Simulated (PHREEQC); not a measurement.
A solution holds 5.2 mmol/kgw HF, 0.1 mmol/kgw NaF, 0.0015 mmol/kgw H4SiO4 and 1 mmol/kgw H3PO4, at 25 °C. Closed to the air; pH follows from the charge balance.

All values are PHREEQC results (ion-association model, phreeqc.dat), not measurements.

Question: Give the saturation index SI = log(IAP/K) of Quartz (SiO2), Chalcedony (SiO2), before anything precipitates. Which could form?

Answer: Quartz -4.00; Chalcedony -4.43. All of them are undersaturated. (pH 2.70.)

SiF6-2 is the database's only silicon fluoride.
